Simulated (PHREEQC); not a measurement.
PHREEQC input (ion-association model, phreeqc.dat):

```
SOLUTION 1
  temp 71
  units mol/kgw
  pH 7 charge
  Cl 0.0016
  S(6) 0.00029
  Mn(2) 0.00016
  Mg 0.00013
END
```

Output:

```
Initial solution 1.

-----------------------------Solution composition------------------------------

	Elements           Molality       Moles

	Cl                1.600e-03   1.600e-03
	Mg                1.300e-04   1.300e-04
	Mn(2)             1.600e-04   1.600e-04
	S(6)              2.900e-04   2.900e-04

----------------------------Description of solution----------------------------

                                       pH  =   2.841      Charge balance
                                       pe  =   4.000
    Specific Conductance (µS/cm,  71°C)  = 1537
                        Density (g/cm³)  =   0.97725
                               Volume (L)  =   1.02338
                        Activity of water  =   1.000
                 Ionic strength (mol/kgw)  =   2.543e-03
                       Mass of water (kg)  =   1.000e+00
                 Total alkalinity (eq/kg)  =  -1.600e-03
                       Temperature (°C)  =  71.00
                  Electrical balance (eq)  =  -6.157e-13
 Percent error, 100*(Cat-|An|)/(Cat+|An|)  =  -0.00
                               Iterations  =   6
                                  Total H  = 1.110140e+02
                                  Total O  = 5.550738e+01

----------------------------Distribution of species----------------------------

                                               Log       Log       Log    mole V
   Species          Molality    Activity  Molality  Activity     Gamma  cm³/mol

   H+              1.526e-03   1.442e-03    -2.816    -2.841    -0.024      0.00
   OH-             1.251e-10   1.176e-10    -9.903    -9.930    -0.027     -4.25
   H2O             5.551e+01   9.999e-01     1.744    -0.000     0.000     18.44
Cl            1.600e-03
   Cl-             1.599e-03   1.504e-03    -2.796    -2.823    -0.027     17.75
   MnCl+           7.817e-07   7.362e-07    -6.107    -6.133    -0.026      1.11
   MnCl2           4.832e-10   4.835e-10    -9.316    -9.316     0.000     51.87
   MnCl3-          2.127e-13   2.003e-13   -12.672   -12.698    -0.026     40.75
H(0)          1.979e-17
   H2              9.897e-18   9.903e-18   -17.005   -17.004     0.000     28.58
Mg            1.300e-04
   Mg+2            1.203e-04   9.495e-05    -3.920    -4.022    -0.103    -23.59
   MgSO4           9.721e-06   9.727e-06    -5.012    -5.012     0.000      6.88
   MgOH+           9.262e-12   8.736e-12   -11.033   -11.059    -0.025     (0)
Mn(2)         1.600e-04
   Mn+2            1.521e-04   1.201e-04    -3.818    -3.920    -0.102    -21.13
   MnSO4           7.149e-06   7.153e-06    -5.146    -5.146     0.000     10.28
   MnCl+           7.817e-07   7.362e-07    -6.107    -6.133    -0.026      1.11
   MnCl2           4.832e-10   4.835e-10    -9.316    -9.316     0.000     51.87
   MnOH+           5.853e-11   5.513e-11   -10.233   -10.259    -0.026     (0)
   MnCl3-          2.127e-13   2.003e-13   -12.672   -12.698    -0.026     40.75
   Mn(OH)3-        6.737e-31   6.345e-31   -30.172   -30.198    -0.026     (0)
O(0)          0.000e+00
   O2              0.000e+00   0.000e+00   -45.511   -45.510     0.000     32.83
S(6)          2.900e-04
   SO4-2           1.990e-04   1.566e-04    -3.701    -3.805    -0.104     15.67
   HSO4-           7.416e-05   6.978e-05    -4.130    -4.156    -0.026     41.40
   MgSO4           9.721e-06   9.727e-06    -5.012    -5.012     0.000      6.88
   MnSO4           7.149e-06   7.153e-06    -5.146    -5.146     0.000     10.28

------------------------------Saturation indices-------------------------------

  Phase               SI** log IAP   log K(344 K,   1 atm)

  H2(g)           -13.87    -17.00   -3.14  H2
  H2O(g)           -0.50     -0.00    0.50  H2O
  Hausmannite     -32.20     18.97   51.17  Mn3O4
  Manganite       -16.74      8.60   25.34  MnOOH
  O2(g)           -42.42    -45.51   -3.09  O2
  Pyrochroite     -13.44      1.76   15.20  Mn(OH)2
  Pyrolusite      -19.56     15.44   35.00  MnO2:H2O

**For a gas, SI = log10(fugacity). Fugacity = pressure * phi / 1 atm.
  For ideal gases, phi = 1.
```

Precipitation was switched off in this run. Constants without temperature data keep their 25 °C values here. Rows of some solids may be left out of the saturation table. The pe isn't typed and stays at its default of 4, so the indices of metals, sulfur and redox gases mean little. Solids whose constants lack an enthalpy keep their 25 °C log K in the table.
